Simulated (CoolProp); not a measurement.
The fluid at 293.15 K and 0.614 MPa is throttled through a valve to 0.158 MPa with no heat exchange. The same conditions are run with several fluids, on thermodynamics alone (safety and materials aside).

Model: reference Helmholtz-energy equation of state of each fluid (c-C4F8 (RC318): Platzer 1990; R11: Jacobsen 1992; cis-2-butene: Lemmon 2005; 1-butene: Lemmon 2005; neopentane: Lemmon 2006), in CoolProp. The equations of Platzer and Polt are older, rougher fits.

```tsv
fluid	temperature change (K)	final phase	final density (kg/m³)
c-C4F8 (RC318)	-14.7	two-phase, vapour fraction 0.142	96.8
R11	+0.2	liquid	1490
cis-2-butene	-4.0	[?]	[?]
1-butene	[?]	[?]	[?]
neopentane	+0.2	liquid	590
```

Question: Complete the blanks.

Answer: 
- cis-2-butene, final phase: two-phase, vapour fraction 0.023
- cis-2-butene, final density (kg/m³): 134
- 1-butene, temperature change (K): -14.3
- 1-butene, final phase: two-phase, vapour fraction 0.085
- 1-butene, final density (kg/m³): 44.3
